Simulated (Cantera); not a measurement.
An adiabatic, constant-pressure homogeneous reactor starts with 13.4 % C2H4, 18.2 % O2, 68.5 % N2, equivalence ratio 2.2, at 1550 K and 470000 Pa.

Model: GRI-Mech 3.0 (53 species, 325 reactions), integrated in Cantera. GRI-Mech 3.0 was tuned for natural gas; its chemistry of ethylene as a main component is partial and can be far from experiment.

One state of this run: T (K) = 2775; x C2H4 = 8.53e-12; x O2 = 1.29e-5; x C2H6 = <1e-12; x CH2 = 2.73e-9; x OH = 0.00144; x HO2 = 2.11e-8; x CH2CO = 2.80e-10. x: mole fraction; the columns are a selection and need not sum to one.

Question: Which value of t (s) does it belong to?
A. 9.11e-5
B. 0.00293
C. 0.00932
D. 0.300

Answer: A, 9.11e-5
